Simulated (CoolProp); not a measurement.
A simple Rankine cycle with 1-butene: condensing at 312.15 K, boiler at 1.24 MPa, turbine inlet 359.8 K, turbine efficiency 0.85, pump efficiency 0.8, no recuperator. Each further row changes one setting.

Model: reference Helmholtz-energy equation of state, Lemmon 2005, in CoolProp. It is a short technical equation, of lower accuracy than the large ones.

```csv
case,thermal efficiency (%),net work (kJ/kg),heat in (kJ/kg),turbine exit temperature (K),volume ratio over the turbine
as stated,8.8,35.4,401,324.3,(withheld)
turbine inlet 379.8 K,8.8,39.2,444,346.1,2.83
condensing temperature 304.15 K,10.3,43.4,(withheld),317.6,(withheld)
boiler pressure 0.868 MPa,6.0,(withheld),416,338.4,(withheld)
turbine efficiency 0.75,(withheld),(withheld),401,326.8,(withheld)
```

Complete the blanks.


- as stated, volume ratio over the turbine: 2.89
- condensing temperature 304.15 K, heat in (kJ/kg): 420
- condensing temperature 304.15 K, volume ratio over the turbine: 3.61
- boiler pressure 0.868 MPa, net work (kJ/kg): 25.1
- boiler pressure 0.868 MPa, volume ratio over the turbine: 1.95
- turbine efficiency 0.75, thermal efficiency (%): 7.7
- turbine efficiency 0.75, net work (kJ/kg): 31.0
- turbine efficiency 0.75, volume ratio over the turbine: 2.92
